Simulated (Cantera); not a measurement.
A freely propagating, adiabatic, planar premixed flame of 8.93 % C₂H₄, 19.1 % O₂, 72.0 % N₂, unburnt at 650 K and 0.326 atm; mixture-averaged transport, grid criteria slope 0.08 and curve 0.16, no radiation.

Computed with Cantera and GRI-Mech 3.0 (53 species, 325 reactions). GRI-Mech 3.0 was tuned for natural gas; its chemistry of ethylene as a main component is partial and can be far from experiment. Burning velocities carry a grid error of a few per cent, more on coarse grids.

x: mole fraction of selected species; z is measured from the peak of heat release.

```json
[
 {"z (mm)": "-1.99", "T (K)": "650", "u (m/s)": "3.30", "x C₂H₄": "0.0893", "x O₂": "0.191", "x HCN": "<1e-8", "x NO": "<1e-8", "x CH₂": "<1e-8", "x OH": "<1e-8"},
 {"z (mm)": "-1.33", "T (K)": "650", "u (m/s)": "3.30", "x C₂H₄": "0.0892", "x O₂": "0.191", "x HCN": "<1e-8", "x NO": "<1e-8", "x CH₂": "<1e-8", "x OH": "<1e-8"},
 {"z (mm)": "-0.997", "T (K)": "651", "u (m/s)": "3.31", "x C₂H₄": "0.0890", "x O₂": "0.190", "x HCN": "<1e-8", "x NO": "<1e-8", "x CH₂": "<1e-8", "x OH": "1.16e-7"},
 {"z (mm)": "-0.665", "T (K)": "661", "u (m/s)": "3.38", "x C₂H₄": "0.0882", "x O₂": "0.189", "x HCN": "<1e-8", "x NO": "<1e-8", "x CH₂": "<1e-8", "x OH": "4.04e-6"},
 {"z (mm)": "-0.332", "T (K)": "887", "u (m/s)": "4.64", "x C₂H₄": "0.0769", "x O₂": "0.167", "x HCN": "3.37e-7", "x NO": "4.16e-7", "x CH₂": "3.12e-6", "x OH": "0.000274"},
 {"z (mm)": "-0.166", "T (K)": "?", "u (m/s)": "6.90", "x C₂H₄": "?", "x O₂": "?", "x HCN": "?", "x NO": "?", "x CH₂": "?", "x OH": "?"},
 {"z (mm)": "0", "T (K)": "1702", "u (m/s)": "9.39", "x C₂H₄": "0.0193", "x O₂": "0.0785", "x HCN": "8.45e-6", "x NO": "7.71e-6", "x CH₂": "0.000132", "x OH": "0.00209"},
 {"z (mm)": "0.166", "T (K)": "1997", "u (m/s)": "11.2", "x C₂H₄": "0.00337", "x O₂": "0.0429", "x HCN": "2.10e-5", "x NO": "2.05e-5", "x CH₂": "0.000218", "x OH": "0.00397"},
 {"z (mm)": "0.332", "T (K)": "2149", "u (m/s)": "12.1", "x C₂H₄": "0.000280", "x O₂": "0.0225", "x HCN": "2.86e-5", "x NO": "3.92e-5", "x CH₂": "0.000126", "x OH": "0.00615"},
 {"z (mm)": "0.665", "T (K)": "2221", "u (m/s)": "12.5", "x C₂H₄": "5.34e-7", "x O₂": "0.00818", "x HCN": "1.73e-5", "x NO": "7.11e-5", "x CH₂": "5.84e-6", "x OH": "0.00854"},
 {"z (mm)": "1.33", "T (K)": "2238", "u (m/s)": "12.5", "x C₂H₄": "<1e-8", "x O₂": "0.00433", "x HCN": "3.00e-6", "x NO": "9.21e-5", "x CH₂": "<1e-8", "x OH": "0.00887"},
 {"z (mm)": "2.66", "T (K)": "2250", "u (m/s)": "12.6", "x C₂H₄": "<1e-8", "x O₂": "?", "x HCN": "?", "x NO": "?", "x CH₂": "<1e-8", "x OH": "0.00869"},
 {"z (mm)": "5.32", "T (K)": "2267", "u (m/s)": "12.7", "x C₂H₄": "<1e-8", "x O₂": "0.00343", "x HCN": "<1e-8", "x NO": "0.000111", "x CH₂": "<1e-8", "x OH": "0.00846"}
]
```

Q: What belongs in the gaps?

A: 
- -0.166, T (K): 1286
- -0.166, x C₂H₄: 0.0512
- -0.166, x O₂: 0.126
- -0.166, x HCN: 2.09e-6
- -0.166, x NO: 2.14e-6
- -0.166, x CH₂: 2.91e-5
- -0.166, x OH: 0.000970
- 2.66, x O₂: 0.00374
- 2.66, x HCN: 1.57e-7
- 2.66, x NO: 0.000101
